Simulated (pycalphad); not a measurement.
Computed with pycalphad from the COST 507 light-alloy database (1999), at 1 atm. These are 1990s assessments: newer ones move some temperatures and phases. Kinetics are ignored, which matters at the lower temperatures.

How does the equilibrium phase assembly of Si-22.28Zr (at.%) change on cooling from 2527 °C to 277 °C?


```json
[
 {"T (°C)": "1801.2", "phases above": "liquid", "phases below": "liquid + SIZR"},
 {"T (°C)": "1627.2", "phases above": "liquid + SIZR", "phases below": "liquid + SI2ZR"},
 {"T (°C)": "1361.5", "phases above": "liquid + SI2ZR", "phases below": "diamond (Si) + SI2ZR"}
]
```
Changes were sought between steps of 75 K, so a narrower field can be missed.

Database names, with the compositions (at.%) that they take in these runs: SIZR: Si 50 Zr 50; SI2ZR: Si 67 Zr 33.
